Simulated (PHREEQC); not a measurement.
Synthetic water in mg/L, 25 °C, pH 5.61, pe 0: Na 0.0486; K 0.0112; Ca 0.0719; Mg 0.0673; Cl 0.151; S(6) as SO4 0.121; Alkalinity as HCO3 0.271; N(-3) as NH4 0.000346; Ba 0.0013.

Valence states are taken as typed.

The numbers come from PHREEQC with the ion-association model, phreeqc.dat.

```tsv
quantity	before	after
ionic strength (mol/kgw)	1.97e-5	1.75e-5
CO2 (mol/kgw)	3.79e-5	2.55e-6
HCO3- (mol/kgw)	6.90e-6	4.64e-6
MgSO4 (mol/kgw)	7.83e-10	7.85e-10
CaSO4 (mol/kgw)	3.85e-10	3.86e-10
HSO4- (mol/kgw)	2.96e-10	2.96e-11
SI of Barite (BaSO4)	-4.10	-4.10
SI of Gypsum (CaSO4:2H2O)	-7.08	-7.08
```

Which change was made?
A) pH from 5.61 to 6.61 at the same alkalinity
B) all concentrations times 4 at the same typed pH
C) Na from 0.0486 to 0.0972 mg/L
D) K from 0.0112 to 0.0224 mg/L

A, pH from 5.61 to 6.61 at the same alkalinity

This is a speciation only: nothing precipitates in the calculation.
